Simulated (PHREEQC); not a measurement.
PHREEQC input (ion-association model, phreeqc.dat):

```
SOLUTION 1
  temp 10
  units mmol/kgw
  pH 7 charge
  N(5) 1.2
  Pb 0.6
  Cl 101.8
  Ca 48
END
```

Output (species under 1e-12 mol/kgw left out):

```
Initial solution 1.

-----------------------------Solution composition------------------------------

	Elements           Molality       Moles

	Ca                4.800e-02   4.800e-02
	Cl                1.018e-01   1.018e-01
	N(5)              1.200e-03   1.200e-03
	Pb                6.000e-04   6.000e-04

----------------------------Description of solution----------------------------

                                       pH  =   2.327      Charge balance
                                       pe  =   4.000
    Specific Conductance (µS/cm,  10°C)  = 8034
                        Density (g/cm³)  =   1.00446
                               Volume (L)  =   1.00127
                        Activity of water  =   0.997
                 Ionic strength (mol/kgw)  =   1.510e-01
                       Mass of water (kg)  =   1.000e+00
                 Total alkalinity (eq/kg)  =  -5.800e-03
                       Temperature (°C)  =  10.00
                  Electrical balance (eq)  =   2.068e-12
 Percent error, 100*(Cat-|An|)/(Cat+|An|)  =   0.00
                               Iterations  =   9
                                  Total H  = 1.110182e+02
                                  Total O  = 5.550982e+01

----------------------------Distribution of species----------------------------

                                               Log       Log       Log    mole V
   Species          Molality    Activity  Molality  Activity     Gamma  cm³/mol

   H+              5.800e-03   4.710e-03    -2.237    -2.327    -0.090      0.00
   H2O             5.551e+01   9.973e-01     1.744    -0.001     0.000     18.02
Ca            4.800e-02
   Ca+2            4.800e-02   1.708e-02    -1.319    -1.767    -0.449    -17.72
Cl            1.018e-01
   Cl-             1.015e-01   7.523e-02    -0.994    -1.124    -0.130     17.67
   PbCl+           2.678e-04   2.047e-04    -3.572    -3.689    -0.117      7.40
   PbCl2           3.166e-05   3.278e-05    -4.500    -4.484     0.015     33.43
   PbCl3-          2.325e-06   1.777e-06    -5.634    -5.750    -0.117     63.88
   PbCl4-2         1.660e-07   5.665e-08    -6.780    -7.247    -0.467     99.30
N(5)          1.200e-03
   NO3-            1.198e-03   8.678e-04    -2.921    -3.062    -0.140     27.98
   PbNO3+          1.698e-06   1.298e-06    -5.770    -5.887    -0.117     (0)
Pb            6.000e-04
   Pb+2            2.964e-04   1.011e-04    -3.528    -3.995    -0.467    -14.72
   PbCl+           2.678e-04   2.047e-04    -3.572    -3.689    -0.117      7.40
   PbCl2           3.166e-05   3.278e-05    -4.500    -4.484     0.015     33.43
   PbCl3-          2.325e-06   1.777e-06    -5.634    -5.750    -0.117     63.88
   PbNO3+          1.698e-06   1.298e-06    -5.770    -5.887    -0.117     (0)
   PbCl4-2         1.660e-07   5.665e-08    -6.780    -7.247    -0.467     99.30
   PbOH+           5.461e-10   4.174e-10    -9.263    -9.379    -0.117     (0)
   Pb2OH+3         1.062e-11   9.447e-13   -10.974   -12.025    -1.051     (0)

------------------------------Saturation indices-------------------------------

  Phase               SI** log IAP   log K(283 K,   1 atm)

  H2(g)           -12.68    -15.74   -3.05  H2
  H2O(g)           -1.91     -0.00    1.91  H2O
  O2(g)           -63.24    -66.01   -2.77  O2
  Pb(OH)2          -8.04      0.66    8.69  Pb(OH)2

**For a gas, SI = log10(fugacity). Fugacity = pressure * phi / 1 atm.
  For ideal gases, phi = 1.
```

No solid was allowed to form. Complexes and solids missing from the database can't appear. Constants without temperature data keep their 25 °C values here. Rows of some solids may be left out of the saturation table. The pe isn't typed and stays at its default of 4, so the indices of metals, sulfur and redox gases mean little. Solids whose constants lack an enthalpy keep their 25 °C log K in the table.
